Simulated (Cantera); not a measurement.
What does this Cantera script print?

```python
import numpy as np
import cantera as ct

gas_names = """
    O2 N2
""".split()
cond_names = """
    B(b) BN(s) B2O3(L)
""".split()


# ... load() reads the species with a 1 bar reference pressure and builds the phases ...
species = {s.name: s for s in load("nasa_gas.yaml", gas_names) + load("nasa_condensed.yaml", cond_names)}
T = 925
g = {n: (s.thermo.h(T) - T * s.thermo.s(T)) / (ct.gas_constant * T * np.log(10)) for n, s in species.items()}
valid = cond_names  # the entries whose range holds T


def stable(la, lb):
    # potentials (over RT ln 10) of the two non-metals from log10 p(O2) and log10 p(N2) in bar
    mu = {}
    mu["O"] = (g["O2"] + la) / 2
    mu["N"] = (g["N2"] + lb) / 2
    cost = {}
    for n in valid:
        c = species[n].composition
        cost[n] = (g[n] - sum(c.get(e, 0) * m for e, m in mu.items())) / c["B"]
    return min(cost, key=cost.get)


results = []
for lb in [0, -1.6, -3.2, -4.8, -6.3, -7.9, -9.5, -11.1, -12.7, -14.2, -15.8, -17.4, -19]:
    row = [stable(la, lb) for la in [-30, -28.6, -27.1, -25.7, -24.3, -22.9, -21.4, -20, -18.6, -17.1, -15.7, -14.3, -12.9, -11.4, -10, -8.6, -7.1, -5.7, -4.3, -2.9, -1.4, 0]]
    results.append(row)
    print(f"{lb:6.1f}  " + " ".join(f"{valid.index(n):x}" for n in row))
print("key: " + ", ".join(f"{i:x} {n}" for i, n in enumerate(valid)))
```

It prints:

```
   0.0  1 1 1 2 2 2 2 2 2 2 2 2 2 2 2 2 2 2 2 2 2 2
  -1.6  1 1 2 2 2 2 2 2 2 2 2 2 2 2 2 2 2 2 2 2 2 2
  -3.2  1 1 2 2 2 2 2 2 2 2 2 2 2 2 2 2 2 2 2 2 2 2
  -4.8  1 2 2 2 2 2 2 2 2 2 2 2 2 2 2 2 2 2 2 2 2 2
  -6.3  2 2 2 2 2 2 2 2 2 2 2 2 2 2 2 2 2 2 2 2 2 2
  -7.9  2 2 2 2 2 2 2 2 2 2 2 2 2 2 2 2 2 2 2 2 2 2
  -9.5  2 2 2 2 2 2 2 2 2 2 2 2 2 2 2 2 2 2 2 2 2 2
 -11.1  2 2 2 2 2 2 2 2 2 2 2 2 2 2 2 2 2 2 2 2 2 2
 -12.7  2 2 2 2 2 2 2 2 2 2 2 2 2 2 2 2 2 2 2 2 2 2
 -14.2  2 2 2 2 2 2 2 2 2 2 2 2 2 2 2 2 2 2 2 2 2 2
 -15.8  2 2 2 2 2 2 2 2 2 2 2 2 2 2 2 2 2 2 2 2 2 2
 -17.4  2 2 2 2 2 2 2 2 2 2 2 2 2 2 2 2 2 2 2 2 2 2
 -19.0  2 2 2 2 2 2 2 2 2 2 2 2 2 2 2 2 2 2 2 2 2 2
key: 0 B(b), 1 BN(s), 2 B2O3(L)
```

Source: NASA polynomial tables (part measured, part estimated), evaluated in Cantera.
